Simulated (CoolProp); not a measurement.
The fluid at 293.15 K and 1.51 MPa is throttled through a valve to 0.482 MPa with no heat exchange. The same conditions are run with several fluids, on thermodynamics alone (safety and materials aside).

Values from CoolProp's reference Helmholtz-energy equation of state of each fluid (CF4 (R14): Platzer 1990; dry air: Lemmon 2000; C2F6 (R116): Lemmon 2006; CHF3 (R23): Penoncello 2003; ethane: Bücker 2006). The equations of Platzer and Polt are older, rougher fits. Blends and air are pseudo-pure fits.

### Question
Rank CF4 (R14), dry air, C2F6 (R116), CHF3 (R23), ethane by temperature change (K), highest first.

### Answer
dry air (-2.4), CF4 (R14) (-6.0), C2F6 (R116) (-11.0), ethane (-13.4), CHF3 (R23) (-15.2)

| fluid | final density (kg/m³) |
|---|---|
| CF4 (R14) | 18.1 |
| dry air | 5.79 |
| C2F6 (R116) | 30.3 |
| CHF3 (R23) | 15.3 |
| ethane | 6.53 |
